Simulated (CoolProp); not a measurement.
A simple Rankine cycle with diethyl ether: condensing at 302.15 K, boiler at 0.581 MPa, turbine inlet 370 K, turbine efficiency 0.75, pump efficiency 0.8, no recuperator. Each further row changes one setting.

The numbers come from the reference Helmholtz-energy equation of state, Thol 2014 in CoolProp.

```csv
case,thermal efficiency (%),net work (kJ/kg),heat in (kJ/kg),turbine exit temperature (K),volume ratio over the turbine
as stated,11.0,(withheld),464,330.7,7.09
turbine inlet 390 K,10.9,(withheld),506,351.8,6.96
condensing temperature 294.15 K,12.3,59.2,483,325.6,9.55
boiler pressure 0.407 MPa,9.2,43.7,472,(withheld),4.84
turbine efficiency 0.65,9.5,(withheld),464,334.6,7.19
```

Question: What belongs in the gaps?

Answer: 
- as stated, net work (kJ/kg): 51.3
- turbine inlet 390 K, net work (kJ/kg): 55.3
- boiler pressure 0.407 MPa, turbine exit temperature (K): 339.5
- turbine efficiency 0.65, net work (kJ/kg): 44.3
